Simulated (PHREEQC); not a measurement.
Model water analysis in mg/kgw, 55 °C, pH 2.24, pe 8.8: Na 419; K 475; Ca 223; Mg 140; Cl 164; S(6) as SO4 3820; Ba 2.75; Cu(2) 30.8; Pb 87.6; Si as SiO2 40.8; Al 0.74; Mn(2) 16.7.

Valence states are taken as typed.

Computed with PHREEQC (ion-association model, phreeqc.dat).

**Question.** The ionic strength comes out as 0.0796 mol/kgw. What activity coefficients do PbCl+, Mg+2, H+, HSO4-, Al(SO4)2- get?

**Answer.** PbCl+ 0.78, Mg+2 0.41, H+ 0.83, HSO4- 0.78, Al(SO4)2- 0.78.

Precipitation was switched off in this run. Examples of supersaturated solids here: Barite, Anglesite. Others may be too. Species that the database lacks are ignored. Constants without temperature data keep their 25 °C values here.
